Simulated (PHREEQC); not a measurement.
Predominance of As at 10 °C: total As 1e-05 mol/kgw, P 0.00024, in an inert sodium salt; pH is set by adding NaOH or an inert acid, and the ionic strength runs from 0.0018 to 0.12 mol/kgw over the map. No CO2 enters from the air. The second axis is pe, inside the stability field of water, with full redox equilibrium. Solids allowed: Arsenolite, As_native. Others were left out.  Each point names the form that holds most of the As.

Equilibrium calculation in PHREEQC: ion-association model, wateq4f.dat.

**Question.** At pe = 12.5, how does the predominant form change with pH (grid from 1 to 8, step 1)?

**Answer.** H3AsO4 (aq) at pH 1 to 2; H2AsO4- at pH 3 to 7; HAsO4-2 at pH 8.

**Question.** At pe = 0.5, how does the predominant form change with pH (grid from 1 to 13, step 1)?

**Answer.** As_native (solid) at pH 1 to 2; H3AsO3 (aq) at pH 3 to 7; HAsO4-2 at pH 8 to 11; AsO4-3 at pH 12 to 13.

Phases and species missing from the database can't appear, and slow reactions may keep a real system off this map. H3PO4, which wateq4f.dat lacks, is added to it with the constant of phreeqc.dat. Constants without temperature data keep their 25 °C values here.
